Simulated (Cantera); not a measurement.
Source: NASA polynomial tables (part measured, part estimated), evaluated in Cantera. Values are per mole of reaction as written; species without (g) are pure solids or liquids, kept so even where they would boil at 1 bar. NbO: taken at fixed stoichiometry.

5 NbO = Nb2O5 + 3 Nb

| T (K) | ΔH° (kJ) | ΔS° (J/K) | ΔG° (kJ) | log10 K | condensed phases |
|---|---|---|---|---|---|
| 1200 | 200.9 | 19.8 | 177.1 | -7.71 | NbO(s), Nb2O5(s), Nb(s) |
| 1275 | 200.7 | 19.6 | 175.6 | -7.20 | NbO(s), Nb2O5(s), Nb(s) |
| 1350 | 200.4 | 19.4 | 174.2 | -6.74 | NbO(s), Nb2O5(s), Nb(s) |
| 1425 | 199.9 | 19.1 | 172.7 | -6.33 | NbO(s), Nb2O5(s), Nb(s) |
| 1500 | [?] | [?] | [?] | [?] | NbO(s), Nb2O5(s), Nb(s) |
| 1575 | 198.6 | 18.2 | 169.9 | -5.64 | NbO(s), Nb2O5(s), Nb(s) |
| 1650 | [?] | [?] | [?] | [?] | NbO(s), Nb2O5(s), Nb(s) |
| 1725 | 196.8 | 17.1 | 167.3 | -5.07 | NbO(s), Nb2O5(s), Nb(s) |
| 1800 | [?] | [?] | [?] | [?] | NbO(s), Nb2O5(l), Nb(s) |

Question: Complete the blanks.

Answer: 
- 1500, ΔH° (kJ): 199.3
- 1500, ΔS° (J/K): 18.7
- 1500, ΔG° (kJ): 171.3
- 1500, log10 K: -5.97
- 1650, ΔH° (kJ): 197.8
- 1650, ΔS° (J/K): 17.7
- 1650, ΔG° (kJ): 168.6
- 1650, log10 K: -5.34
- 1800, ΔH° (kJ): 300.9
- 1800, ΔS° (J/K): 75.4
- 1800, ΔG° (kJ): 165.1
- 1800, log10 K: -4.79
